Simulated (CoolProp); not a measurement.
A single-stage vapour-compression cycle with the fluid: evaporating at 216.15 K (dew point), condensing at 255.15 K (bubble point), superheat 5 K, subcooling 0 K, compressor efficiency 0.8, no pressure losses. The same conditions are run with several fluids, on thermodynamics alone (safety and materials aside).

Computed with CoolProp (reference Helmholtz-energy equation of state of each fluid (R1123: Akasaka 2020; dimethyl ether: Wu 2011; CHF3 (R23): Penoncello 2003; R507A: Lemmon 2003; C2F6 (R116): Lemmon 2006; R1234yf: Lemmon 2022)). Blends and air are pseudo-pure fits.

Problem. Rank R1123, dimethyl ether, CHF3 (R23), R507A, C2F6 (R116), R1234yf by cooling COP, highest first.

Solution. dimethyl ether (3.85), R1234yf (3.77), R507A (3.73), R1123 (3.69), CHF3 (R23) (3.47), C2F6 (R116) (3.20)

```csv
fluid,pressure ratio,discharge temperature (K),refrigerating effect (kJ/kg),volumetric capacity (kJ/m³)
R1123,4.91,289.4,174,1010
dimethyl ether,6.92,305.0,420,208
CHF3 (R23),4.17,301.2,167,2470
R507A,5.63,281.1,158,526
C2F6 (R116),4.00,264.0,68.3,1550
R1234yf,6.50,275.1,152,240
```
